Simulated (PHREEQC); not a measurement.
## Metal-bearing waste water: speciation

Make-up at 49 °C: 0.0027 mol/kgw NiSO4, 0.00019 mol/kgw CuCl2 and 0.00015 mol/kgw Na2SO4. Closed to the air; pH follows from the charge balance.

Computed with PHREEQC (ion-association model, wateq4f.dat).

Give the saturation index SI = log(IAP/K) of Chalcanthite (CuSO4:5H2O), Cu(OH)2 (Cu(OH)2), before anything precipitates. Which could form?

Chalcanthite -4.25; Cu(OH)2 -0.61. All of them are undersaturated. (pH 5.60.)

Constants without temperature data keep their 25 °C values here.
